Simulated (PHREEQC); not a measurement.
Part of a PHREEQC output (ion-association model, wateq4f.dat) (species under 1e-09 mol/kgw left out):

```
Initial solution 1.

-----------------------------Solution composition------------------------------

	Elements           Molality       Moles

	Br                4.600e-04   4.600e-04
	K                 4.600e-04   4.600e-04
	Mg                2.600e-02   2.600e-02
	Na                1.560e-02   1.560e-02
	S(6)              3.500e-02   3.500e-02

----------------------------Description of solution----------------------------

                                       pH  =   2.956      Charge balance
                                       pe  =   4.000
                        Activity of water  =   0.999
                 Ionic strength (mol/kgw)  =   8.305e-02
                       Mass of water (kg)  =   1.000e+00
                 Total alkalinity (eq/kg)  =  -2.400e-03
                       Temperature (°C)  =  20.00
                  Electrical balance (eq)  =  -7.719e-11
 Percent error, 100*(Cat-|An|)/(Cat+|An|)  =  -0.00
                               Iterations  =   8
                                  Total H  = 1.110148e+02
                                  Total O  = 5.564622e+01

----------------------------Distribution of species----------------------------

                                               Log       Log       Log    mole V
   Species          Molality    Activity  Molality  Activity     Gamma  cm³/mol

   H+              1.326e-03   1.106e-03    -2.878    -2.956    -0.079      0.00
   H2O             5.551e+01   9.989e-01     1.744    -0.000     0.000     18.05
Br            4.600e-04
   Br-             4.600e-04   3.649e-04    -3.337    -3.438    -0.101     (0)
K             4.600e-04
   K+              4.360e-04   3.398e-04    -3.360    -3.469    -0.108     (0)
   KSO4-           2.397e-05   1.919e-05    -4.620    -4.717    -0.097     (0)
Mg            2.600e-02
   Mg+2            1.476e-02   6.340e-03    -1.831    -2.198    -0.367     (0)
   MgSO4           1.124e-02   1.145e-02    -1.949    -1.941     0.008     (0)
Na            1.560e-02
   Na+             1.497e-02   1.190e-02    -1.825    -1.924    -0.100     (0)
   NaSO4-          6.336e-04   5.073e-04    -3.198    -3.295    -0.097     (0)
S(6)          3.500e-02
   SO4-2           2.203e-02   8.784e-03    -1.657    -2.056    -0.399     (0)
   MgSO4           1.124e-02   1.145e-02    -1.949    -1.941     0.008     (0)
   HSO4-           1.074e-03   8.488e-04    -2.969    -3.071    -0.102     (0)
   NaSO4-          6.336e-04   5.073e-04    -3.198    -3.295    -0.097     (0)
   KSO4-           2.397e-05   1.919e-05    -4.620    -4.717    -0.097     (0)

------------------------------Saturation indices-------------------------------

  Phase               SI** log IAP   log K(293 K,   1 atm)

  Brucite         -13.47      3.71   17.18  Mg(OH)2
  Epsomite         -2.08     -4.26   -2.18  MgSO4:7H2O
  H2(g)           -13.91    -17.04   -3.13  H2
  H2O(g)           -1.64     -0.00    1.64  H2O
  Mirabilite       -4.56     -5.91   -1.35  Na2SO4:10H2O
  O2(g)           -57.09    -59.94   -2.85  O2
  Thenardite       -5.73     -5.91   -0.17  Na2SO4

**For a gas, SI = log10(fugacity). Fugacity = pressure * phi / 1 atm.
  For ideal gases, phi = 1.
```

Task: What share of the K does its main species hold, and what mean charge does dissolved K carry?

Result: K+ holds 95 % of the K; over all its species the charge per K is 0.90.

Precipitation was switched off in this run. Complexes and solids missing from the database can't appear. Rows of some solids may be left out of the saturation table. The pe isn't typed and stays at its default of 4, so the indices of metals, sulfur and redox gases mean little.
